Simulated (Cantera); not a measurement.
Standard-state values (1 bar) from the NASA 1993 polynomials, evaluated with Cantera. Values are per mole of reaction as written; species without (g) are pure solids or liquids, kept so even where they would boil at 1 bar.

2 NF₃(g) + 3 Ca(g) → 3 CaF₂ + N₂(g), with ΔH° = -3947.6 kJ and ΔS° = -588.5 J/K at 300 K.

Q: How far is the shortcut ΔG° ≈ ΔH°(300 K) − T·ΔS°(300 K) from the full temperature-dependent value at 2225, 2375, 2525, 2675, 2825 K?

A: 
| T (K) | shortcut (kJ) | full (kJ) | difference (kJ) | difference in log10 K | condensed phases |
|---|---|---|---|---|---|
| 2225 | -2638.1 | -2864.3 | 226.2 | -5.31 | CaF₂(l) |
| 2375 | -2549.8 | -2811.5 | 261.7 | -5.75 | CaF₂(l) |
| 2525 | -2461.5 | -2759.6 | 298.0 | -6.17 | CaF₂(l) |
| 2675 | -2373.2 | -2708.5 | 335.3 | -6.55 | CaF₂(l) |
| 2825 | -2284.9 | -2658.2 | 373.2 | -6.90 | CaF₂(l) |
The shortcut ignores heat capacities and the phase changes listed.
